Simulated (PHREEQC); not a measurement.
3 g of hydrous ferric oxide (600 m²/g; 0.2 weak and 0.005 strong sites per Fe, Dzombak-Morel constants, diffuse double layer) in 1 kg of water with 0.001 mol/kgw of an inert sodium salt and 4e-05 mol CaCl2, at 25 °C; the pH is set by adding NaOH or the inert anion's acid. Oxygen alone is held at its pressure in air (log pO2 = -0.68). No CO2 enters from the air. No solid was allowed to form.

Base run: PHREEQC, ion-association model, wateq4f.dat. Each further column changes one thing. The table gives surface charge σ (C/m²).

| pH | base | background salt from 0.001 to 0.0001 mol/kgw | oxide from 3 to 15 g/kgw | 0.013 mol/kgw CdCl2 added |
|---|---|---|---|---|
| 4 | 0.152 | ? | 0.223 | 0.269 |
| 5.12 | 0.054 | ? | 0.081 | 0.144 |
| 5.88 | 0.024 | 0.013 | 0.032 | 0.084 |
| 7 | 0.006 | 0.003 | 0.007 | 0.060 |
| 8.12 | 0.000 | 0.000 | 0.000 | ? |
| 8.88 | -0.004 | -0.002 | -0.004 | 0.057 |
| 10 | -0.016 | -0.009 | -0.021 | 0.042 |

**Question.** Fill in the missing entries.

**Answer.** 
- 4, background salt from 0.001 to 0.0001 mol/kgw: 0.129
- 5.12, background salt from 0.001 to 0.0001 mol/kgw: 0.035
- 8.12, 0.013 mol/kgw CdCl2 added: 0.059

 In at least one series the solution becomes supersaturated in solids that the run did not let form, among them Cd(OH)2, CdOHCl.
